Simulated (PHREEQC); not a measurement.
NaOH is added in steps, without added water, to 1 kg of water holding 0.44 mol Na2SO4 and 0.0016 mol H4SiO4, at 25 °C. No CO2 enters from the air. Precipitation was switched off in this run.

Base run: PHREEQC, Pitzer model, pitzer.dat. Each further column changes one thing. The table gives pH.

| NaOH added (mol) | base | temperature from 25 to 75 °C | H4SiO4 from 0.0016 to 0.00016 mol/kgw | 0.016 mol/kgw Na2CO3 added | solids may form |
|---|---|---|---|---|---|
| 0 | 6.58 | 6.54 | 7.03 | 10.48 | 6.58 |
| 0.0007219 | 9.34 | 8.63 | 10.52 | 10.61 | 9.34 |
| 0.001444 | 10.02 | 9.10 | 10.87 | 10.76 | 10.02 |
| 0.002406 | 10.69 | 9.49 | 11.11 | 10.94 | 10.69 |
| 0.003128 | 10.94 | 9.68 | 11.23 | 11.07 | 10.94 |
| 0.00385 | 11.10 | 9.82 | 11.32 | 11.17 | 11.10 |
| 0.004572 | 11.21 | 9.93 | 11.40 | 11.27 | 11.21 |
| 0.005294 | 11.31 | 10.02 | 11.47 | 11.34 | 11.31 |
| 0.006256 | 11.41 | 10.11 | 11.54 | 11.43 | 11.41 |
| 0.006978 | 11.47 | 10.17 | 11.59 | 11.49 | 11.47 |
| 0.0077 | 11.53 | 10.23 | 11.64 | 11.54 | 11.53 |

In brines, pH and single-ion activities rest on the MacInnes convention. At this temperature some constants are extrapolated from 25 °C, and those without enthalpy data are left unchanged. Solids allowed in the column 'solids may form': Mirabilite, SiO2(a), Thenardite.
